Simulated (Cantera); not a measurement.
A freely propagating, adiabatic, planar premixed flame of C₂H₆ : O₂ : N₂ = 1 : 2.92 : 11 (molar parts), unburnt at 573 K and 230000 Pa; mixture-averaged transport, grid criteria slope 0.08 and curve 0.16, no radiation.

Detailed kinetics in Cantera: GRI-Mech 3.0 (53 species, 325 reactions). Burning velocities carry a grid error of a few per cent, more on coarse grids.

Problem. How do the results move with these cheaper or finer settings: unity-Lewis-number transport; multicomponent transport; multicomponent+Soret transport; grid criteria slope 0.5, curve 1; grid criteria slope 0.25, curve 0.5; grid criteria slope 0.03, curve 0.06?

Solution. 
```json
[
 {"setting": "as above", "laminar burning velocity": "105 cm/s", "thermal thickness": "0.144 mm", "peak x(HCN)": "1.69e-5", "peak x(HCO)": "7.49e-5", "grid points": "151"},
 {"setting": "unity-Lewis-number transport", "laminar burning velocity": "73.5 cm/s", "thermal thickness": "0.179 mm", "peak x(HCN)": "1.73e-5", "peak x(HCO)": "5.50e-5", "grid points": "146"},
 {"setting": "multicomponent transport", "laminar burning velocity": "105 cm/s", "thermal thickness": "0.146 mm", "peak x(HCN)": "1.69e-5", "peak x(HCO)": "7.48e-5", "grid points": "151"},
 {"setting": "multicomponent+Soret transport", "laminar burning velocity": "104 cm/s", "thermal thickness": "0.146 mm", "peak x(HCN)": "1.66e-5", "peak x(HCO)": "7.52e-5", "grid points": "152"},
 {"setting": "grid criteria slope 0.5, curve 1", "laminar burning velocity": "117 cm/s", "thermal thickness": "0.159 mm", "peak x(HCN)": "1.74e-5", "peak x(HCO)": "7.38e-5", "grid points": "36"},
 {"setting": "grid criteria slope 0.25, curve 0.5", "laminar burning velocity": "110 cm/s", "thermal thickness": "0.149 mm", "peak x(HCN)": "1.68e-5", "peak x(HCO)": "7.55e-5", "grid points": "64"},
 {"setting": "grid criteria slope 0.03, curve 0.06", "laminar burning velocity": "104 cm/s", "thermal thickness": "0.143 mm", "peak x(HCN)": "1.64e-5", "peak x(HCO)": "7.51e-5", "grid points": "365"}
]
```
The base run took around 6 core-seconds (rough).
Unity Lewis numbers drop preferential diffusion, which matters most where H2 and H carry the flame; Soret adds thermal diffusion.
